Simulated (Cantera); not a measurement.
A perfectly stirred reactor is fed with C2H4 : O2 : N2 = 1 : 5.77 : 21.7 (molar parts), equivalence ratio 0.52, at 0.530 bar; it is adiabatic with a 725 K inlet, and is followed from long to short residence time, starting on the burning branch (τ in s: 0.083, 0.041, 0.021, 0.01, 0.0051, 0.0026, 0.0013, 0.00064, 0.00032, 0.00016, 7.9e-05, 4e-05).

Model: GRI-Mech 3.0 (53 species, 325 reactions), integrated in Cantera. GRI-Mech 3.0 was tuned for natural gas; its chemistry of ethylene as a main component is partial and can be far from experiment.

Question: What does this change do: inlet temperature 725 to 625 K?

Answer: 
| quantity | before | after |
|---|---|---|
| blow-out, bracketed by the residence times tried | burning at 79.0 µs, out at 40.0 µs | burning at 0.160 ms, out at 79.0 µs |
| x(C2H4) at τ = 83.0 ms | 3.26e-6 | 4.10e-6 |
| x(O2) at τ = 83.0 ms | 0.0967 | 0.0969 |
| x(N2O) at τ = 83.0 ms | 3.47e-7 | 3.78e-7 |
| x(NO) at τ = 83.0 ms | 0.000187 | 8.42e-5 |
| x(H2) at τ = 83.0 ms | 0.000281 | 0.000245 |
| x(C2H4) at τ = 1.30 ms | 4.36e-5 | 5.28e-5 |
| x(O2) at τ = 1.30 ms | 0.0985 | 0.0989 |
| x(N2O) at τ = 1.30 ms | 2.15e-7 | 2.16e-7 |
| x(NO) at τ = 1.30 ms | 2.06e-5 | 1.45e-5 |
| x(H2) at τ = 1.30 ms | 0.00214 | 0.00197 |
